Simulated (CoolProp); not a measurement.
A simple Rankine cycle with 1-butene: condensing at 313.15 K, boiler at 2.14 MPa, turbine inlet 397.7 K, turbine efficiency 0.75, pump efficiency 0.6, no recuperator. Each further row changes one setting.

Computed with CoolProp (reference Helmholtz-energy equation of state, Lemmon 2005). It is a short technical equation, of lower accuracy than the large ones.

```tsv
case	thermal efficiency (%)	net work (kJ/kg)	heat in (kJ/kg)	turbine exit temperature (K)	volume ratio over the turbine
as stated	10.5	47.2	448	345.5	5.19
turbine inlet 417.7 K	10.6	52.5	497	368.8	4.98
condensing temperature 305.15 K	11.7	54.6	467	339.6	6.47
boiler pressure 1.5 MPa	8.6	40.6	471	361.5	3.38
turbine efficiency 0.65	9.0	40.2	448	349.3	5.26
```
